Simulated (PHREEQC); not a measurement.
Part of a PHREEQC output (ion-association model, phreeqc.dat) (species under 1e-09 mol/kgw left out):

```
Initial solution 1.

-----------------------------Solution composition------------------------------

	Elements           Molality       Moles

	Ca                4.760e-03   4.760e-03
	Cl                8.820e-03   8.820e-03
	F                 4.490e-06   4.490e-06
	Fe(3)             5.560e-05   5.560e-05
	K                 3.400e-03   3.400e-03
	Li                1.480e-04   1.480e-04
	Mg                2.930e-03   2.930e-03
	Mn(2)             3.750e-05   3.750e-05
	Na                2.270e-02   2.270e-02
	S(6)              2.630e-02   2.630e-02
	Zn                1.580e-05   1.580e-05

----------------------------Description of solution----------------------------

                                       pH  =   2.010
                                       pe  =  12.600
    Specific Conductance (µS/cm,  29°C)  = 8389
                        Density (g/cm³)  =   0.99904
                               Volume (L)  =   1.00474
                        Activity of water  =   0.999
                 Ionic strength (mol/kgw)  =   6.631e-02
                       Mass of water (kg)  =   1.000e+00
                 Total alkalinity (eq/kg)  =  -1.981e-02
                       Temperature (°C)  =  29.00
                  Electrical balance (eq)  =   1.803e-04
 Percent error, 100*(Cat-|An|)/(Cat+|An|)  =   0.19
                               Iterations  =   7
                                  Total H  = 1.110321e+02
                                  Total O  = 5.561142e+01

----------------------------Distribution of species----------------------------

                                               Log       Log       Log    mole V
   Species          Molality    Activity  Molality  Activity     Gamma  cm³/mol

   H+              1.162e-02   9.772e-03    -1.935    -2.010    -0.075      0.00
   H2O             5.551e+01   9.987e-01     1.744    -0.001     0.000     18.09
Ca            4.760e-03
   Ca+2            3.120e-03   1.360e-03    -2.506    -2.866    -0.361    -17.50
   CaSO4           1.510e-03   1.533e-03    -2.821    -2.814     0.007      7.64
   CaHSO4+         1.300e-04   1.045e-04    -3.886    -3.981    -0.095     (0)
Cl            8.820e-03
   Cl-             8.819e-03   7.005e-03    -2.055    -2.155    -0.100     18.39
   MnCl+           3.853e-07   3.111e-07    -6.414    -6.507    -0.093     -2.05
   FeCl+2          2.688e-07   1.143e-07    -6.570    -6.942    -0.372     (0)
   ZnCl+           1.107e-07   8.821e-08    -6.956    -7.054    -0.099    -10.28
   FeCl2+          3.908e-09   3.155e-09    -8.408    -8.501    -0.093     (0)
F             4.490e-06
   HF              3.712e-06   3.770e-06    -5.430    -5.424     0.007     12.67
   FeF+2           4.515e-07   1.919e-07    -6.345    -6.717    -0.372     (0)
   F-              3.025e-07   2.392e-07    -6.519    -6.621    -0.102     -1.07
   MgF+            1.632e-08   1.309e-08    -7.787    -7.883    -0.096    -10.44
   NaF             2.409e-09   2.446e-09    -8.618    -8.612     0.007      7.40
   FeF2+           2.372e-09   1.915e-09    -8.625    -8.718    -0.093     (0)
Fe(3)         5.560e-05
   FeSO4+          4.348e-05   3.511e-05    -4.362    -4.455    -0.093     (0)
   Fe(SO4)2-       5.976e-06   4.802e-06    -5.224    -5.319    -0.095     (0)
   Fe+3            2.256e-06   4.766e-07    -5.647    -6.322    -0.675     (0)
   FeHSO4+2        2.206e-06   9.200e-07    -5.656    -6.036    -0.380     (0)
   FeOH+2          9.335e-07   3.968e-07    -6.030    -6.401    -0.372     (0)
   FeF+2           4.515e-07   1.919e-07    -6.345    -6.717    -0.372     (0)
   FeCl+2          2.688e-07   1.143e-07    -6.570    -6.942    -0.372     (0)
   Fe(OH)2+        1.922e-08   1.559e-08    -7.716    -7.807    -0.091     (0)
   FeCl2+          3.908e-09   3.155e-09    -8.408    -8.501    -0.093     (0)
   FeF2+           2.372e-09   1.915e-09    -8.625    -8.718    -0.093     (0)
K             3.400e-03
   K+              3.253e-03   2.578e-03    -2.488    -2.589    -0.101      9.32
   KSO4-           1.472e-04   1.195e-04    -3.832    -3.923    -0.091     34.41
Li            1.480e-04
   Li+             1.441e-04   1.177e-04    -3.841    -3.929    -0.088     -1.30
   LiSO4-          3.919e-06   3.164e-06    -5.407    -5.500    -0.093     (0)
Mg            2.930e-03
   Mg+2            1.717e-03   7.711e-04    -2.765    -3.113    -0.348    -21.37
   MgSO4           1.213e-03   1.232e-03    -2.916    -2.909     0.007      5.98
   MgF+            1.632e-08   1.309e-08    -7.787    -7.883    -0.096    -10.44
Mn(2)         3.750e-05
   Mn+2            2.444e-05   1.090e-05    -4.612    -4.963    -0.351    -18.45
   MnSO4           1.267e-05   1.287e-05    -4.897    -4.891     0.007     20.87
   MnCl+           3.853e-07   3.111e-07    -6.414    -6.507    -0.093     -2.05
Na            2.270e-02
   Na+             2.201e-02   1.777e-02    -1.657    -1.750    -0.093     -0.97
   NaSO4-          6.928e-04   5.622e-04    -3.159    -3.250    -0.091     15.64
   NaF             2.409e-09   2.446e-09    -8.618    -8.612     0.007      7.40
S(6)          2.630e-02
   SO4-2           1.457e-02   6.156e-03    -1.836    -2.211    -0.374     15.85
   HSO4-           7.953e-03   6.391e-03    -2.099    -2.194    -0.095     40.74
   CaSO4           1.510e-03   1.533e-03    -2.821    -2.814     0.007      7.64
   MgSO4           1.213e-03   1.232e-03    -2.916    -2.909     0.007      5.98
   NaSO4-          6.928e-04   5.622e-04    -3.159    -3.250    -0.091     15.64
   KSO4-           1.472e-04   1.195e-04    -3.832    -3.923    -0.091     34.41
   CaHSO4+         1.300e-04   1.045e-04    -3.886    -3.981    -0.095     (0)
   FeSO4+          4.348e-05   3.511e-05    -4.362    -4.455    -0.093     (0)
   MnSO4           1.267e-05   1.287e-05    -4.897    -4.891     0.007     20.87
   Fe(SO4)2-       5.976e-06   4.802e-06    -5.224    -5.319    -0.095     (0)
   ZnSO4           5.759e-06   5.848e-06    -5.240    -5.233     0.007     21.11
   LiSO4-          3.919e-06   3.164e-06    -5.407    -5.500    -0.093     (0)
   FeHSO4+2        2.206e-06   9.200e-07    -5.656    -6.036    -0.380     (0)
   Zn(SO4)2-2      6.807e-07   2.839e-07    -6.167    -6.547    -0.380     -8.65
Zn            1.580e-05
   Zn+2            9.249e-06   3.931e-06    -5.034    -5.405    -0.372    -25.03
   ZnSO4           5.759e-06   5.848e-06    -5.240    -5.233     0.007     21.11
   Zn(SO4)2-2      6.807e-07   2.839e-07    -6.167    -6.547    -0.380     -8.65
   ZnCl+           1.107e-07   8.821e-08    -6.956    -7.054    -0.099    -10.28

------------------------------Saturation indices-------------------------------

  Phase               SI** log IAP   log K(302 K,   1 atm)

  Fe(OH)3(a)       -5.18     -0.29    4.89  Fe(OH)3
  Fluorite         -5.55    -16.11  -10.56  CaF2
  Goethite          0.85     -0.29   -1.14  FeOOH
  Gypsum           -0.50     -5.08   -4.58  CaSO4:2H2O
  H2(g)           -29.28    -32.39   -3.11  H2
  H2O(g)           -1.40     -0.00    1.40  H2O
  Halite           -5.48     -3.90    1.57  NaCl
  Hausmannite     -33.66     26.39   60.05  Mn3O4
  Hematite          3.72     -0.59   -4.31  Fe2O3
  Jarosite-K       -4.41    -13.92   -9.51  KFe3(SO4)2(OH)6
  Manganite       -11.67     13.67   25.34  MnOOH
  O2(g)           -23.41    -26.33   -2.92  O2
  Pyrochroite     -16.14     -0.94   15.20  Mn(OH)2
  Pyrolusite      -12.47     28.28   40.75  MnO2:H2O
  Sylvite          -5.66     -4.74    0.92  KCl
  Zn(OH)2(e)      -12.89     -1.39   11.50  Zn(OH)2

**For a gas, SI = log10(fugacity). Fugacity = pressure * phi / 1 atm.
  For ideal gases, phi = 1.
```

**Question.** What share of the Li does its main species hold, and what mean charge does dissolved Li carry?

**Answer.** Li+ holds 97 % of the Li; over all its species the charge per Li is 0.95.

No solid was allowed to form. Saturation is exceeded, for instance for Hematite (slow to form), Goethite (slow to form); the values hold only as long as no solid forms. Fluoro complexes past AlF4- and FeF3 are missing from the database. Rows of some solids may be left out of the saturation table.
